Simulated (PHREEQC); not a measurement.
Model water analysis in mmol/kgw, 30 °C, pH 1.97, pe 11.6: Na 10.9; K 1.35; Ca 5; Mg 2.76; Cl 0.905; S(6) 24; Si 0.101.

Na is adjusted to close the charge balance.
Valence states are taken as typed.

Equilibrium calculation in PHREEQC: ion-association model, phreeqc.dat.

Problem. Give the saturation index SI = log(IAP/K) of Chalcedony (SiO2), Gypsum (CaSO4:2H2O), SiO2(a) (SiO2), Quartz (SiO2), before anything precipitates. Which could form?

Solution. Chalcedony -0.50; Gypsum -0.48; SiO2(a) -1.32; Quartz -0.08. All of them are undersaturated. (pH 1.97.)
